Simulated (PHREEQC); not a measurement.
**Acid mine or pickling water (model solution)**

A made-up water analysis in mmol/kgw, 35 °C, pH 3.31, pe 10.7: Na 3.27; K 0.356; Ca 15.5; Mg 2.32; Cl 5.44; S(6) 36.2; Zn 0.00928; Ni 0.693.

Valence states are taken as typed.

All values are PHREEQC results (ion-association model, wateq4f.dat), not measurements.

Question: Give the saturation index SI = log(IAP/K) of Epsomite (MgSO4:7H2O), Gypsum (CaSO4:2H2O), Morenosite (NiSO4:7H2O), Goslarite (ZnSO4:7H2O), before anything precipitates. Which could form?

Answer: Epsomite -3.28; Gypsum +0.13; Morenosite -3.53; Goslarite -5.87. Supersaturated: Gypsum. (pH 3.31.)
